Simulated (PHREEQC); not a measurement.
Part of a PHREEQC output (ion-association model, wateq4f.dat) (species under 1e-09 mol/kgw left out):

```
Initial solution 1.

-----------------------------Solution composition------------------------------

	Elements           Molality       Moles

	F                 3.638e-02   3.638e-02
	Si                6.400e-05   6.400e-05

----------------------------Description of solution----------------------------

                                       pH  =   2.343      Charge balance
                                       pe  =   4.000
                        Activity of water  =   0.999
                 Ionic strength (mol/kgw)  =   4.924e-03
                       Mass of water (kg)  =   1.000e+00
                 Total alkalinity (eq/kg)  =  -3.638e-02
                       Temperature (°C)  =  25.00
                  Electrical balance (eq)  =  -3.536e-13
 Percent error, 100*(Cat-|An|)/(Cat+|An|)  =  -0.00
                               Iterations  =  10
                                  Total H  = 1.110486e+02
                                  Total O  = 5.550622e+01

----------------------------Distribution of species----------------------------

                                               Log       Log       Log    mole V
   Species          Molality    Activity  Molality  Activity     Gamma  cm³/mol

   H+              4.860e-03   4.540e-03    -2.313    -2.343    -0.030      0.00
   H2O             5.551e+01   9.993e-01     1.744    -0.000     0.000     18.07
F             3.638e-02
   HF              2.701e-02   2.705e-02    -1.568    -1.568     0.000     (0)
   F-              4.287e-03   3.973e-03    -2.368    -2.401    -0.033     (0)
   H2F2            1.904e-03   1.906e-03    -2.720    -2.720     0.000     (0)
   HF2-            4.449e-04   4.122e-04    -3.352    -3.385    -0.033     (0)
   SiF6-2          6.400e-05   4.762e-05    -4.194    -4.322    -0.128     (0)
Si            6.400e-05
   SiF6-2          6.400e-05   4.762e-05    -4.194    -4.322    -0.128     (0)

------------------------------Saturation indices-------------------------------

  Phase               SI** log IAP   log K(298 K,   1 atm)

  Chalcedony       -7.17    -10.73   -3.55  SiO2
  Cristobalite     -7.14    -10.73   -3.59  SiO2
  H2(g)           -12.69    -15.84   -3.15  H2
  H2O(g)           -1.51     -0.00    1.51  H2O
  O2(g)           -57.82    -60.71   -2.89  O2
  Quartz           -6.74    -10.73   -3.98  SiO2
  Silicagel        -7.71    -10.73   -3.02  SiO2
  SiO2(a)          -8.01    -10.73   -2.71  SiO2

**For a gas, SI = log10(fugacity). Fugacity = pressure * phi / 1 atm.
  For ideal gases, phi = 1.
```

Task: What share of the F does its main species hold, and what mean charge does dissolved F carry?

Result: HF holds 74 % of the F; over all its species the charge per F is -0.13.

This is a speciation only: nothing precipitates in the calculation. Complexes and solids missing from the database can't appear. wateq4f.dat counts part of the HF as a dimer, H2F2, which phreeqc.dat doesn't know; its constant is uncertain. SiF6-2 is the database's only silicon fluoride. Rows of some solids may be left out of the saturation table. The pe isn't typed and stays at its default of 4, so the indices of metals, sulfur and redox gases mean little.
